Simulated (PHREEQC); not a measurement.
PHREEQC input (ion-association model, phreeqc.dat):

```
SOLUTION 1
  temp 25
  units mol/kgw
  pH 7 charge
  F 0.01576
  N(-3) 0.0069
  Si 0.00051
END
```

Output:

```
Initial solution 1.

-----------------------------Solution composition------------------------------

	Elements           Molality       Moles

	F                 1.576e-02   1.576e-02
	N(-3)             6.900e-03   6.900e-03
	Si                5.100e-04   5.100e-04

----------------------------Description of solution----------------------------

                                       pH  =   3.171      Charge balance
                                       pe  =   4.000
    Specific Conductance (µS/cm,  25°C)  = 1053
                        Density (g/cm³)  =   0.99727
                               Volume (L)  =   1.00318
                        Activity of water  =   1.000
                 Ionic strength (mol/kgw)  =   8.144e-03
                       Mass of water (kg)  =   1.000e+00
                 Total alkalinity (eq/kg)  =  -8.860e-03
                       Temperature (°C)  =  25.00
                  Electrical balance (eq)  =   3.253e-18
 Percent error, 100*(Cat-|An|)/(Cat+|An|)  =   0.00
                               Iterations  =  15
                                  Total H  = 1.110469e+02
                                  Total O  = 5.550622e+01

----------------------------Distribution of species----------------------------

                                               Log       Log       Log    mole V
   Species          Molality    Activity  Molality  Activity     Gamma  cm³/mol

   H+              7.342e-04   6.753e-04    -3.134    -3.171    -0.036      0.00
   OH-             1.649e-11   1.498e-11   -10.783   -10.824    -0.042     -4.04
   H2O             5.551e+01   9.996e-01     1.744    -0.000     0.000     18.07
F             1.576e-02
   F-              6.467e-03   5.875e-03    -2.189    -2.231    -0.042     -1.26
   HF              5.939e-03   5.950e-03    -2.226    -2.226     0.001     12.50
   SiF6-2          5.100e-04   3.525e-04    -3.292    -3.453    -0.160     42.79
   HF2-            1.474e-04   1.341e-04    -3.832    -3.873    -0.041     22.12
H(0)          6.444e-18
   H2              3.222e-18   3.228e-18   -17.492   -17.491     0.001     28.61
N(-3)         6.900e-03
   NH4+            6.900e-03   6.252e-03    -2.161    -2.204    -0.043     18.01
   NH3             5.266e-09   5.276e-09    -8.279    -8.278     0.001     24.42
O(0)          0.000e+00
   O2              0.000e+00   0.000e+00   -57.399   -57.398     0.001     30.40
Si            5.100e-04
   SiF6-2          5.100e-04   3.525e-04    -3.292    -3.453    -0.160     42.79
   H4SiO4          2.716e-08   2.721e-08    -7.566    -7.565     0.001     52.08
   H3SiO4-         6.531e-15   5.941e-15   -14.185   -14.226    -0.041     28.03
   H2SiO4-2        8.624e-25   5.984e-25   -24.064   -24.223    -0.159     (0)

------------------------------Saturation indices-------------------------------

  Phase               SI** log IAP   log K(298 K,   1 atm)

  Chalcedony       -4.01     -7.57   -3.55  SiO2
  H2(g)           -14.39    -17.49   -3.10  H2
  H2O(g)           -1.50     -0.00    1.50  H2O
  NH3(g)          -10.07     -8.28    1.80  NH3
  O2(g)           -54.51    -57.40   -2.89  O2
  Quartz           -3.58     -7.57   -3.98  SiO2
  SiO2(a)          -4.85     -7.57   -2.71  SiO2

**For a gas, SI = log10(fugacity). Fugacity = pressure * phi / 1 atm.
  For ideal gases, phi = 1.
```

No solid was allowed to form. SiF6-2 is the database's only silicon fluoride. Rows of some solids may be left out of the saturation table. The pe isn't typed and stays at its default of 4, so the indices of metals, sulfur and redox gases mean little. The printed conductance leaves out ions that have no diffusion coefficient in the database.
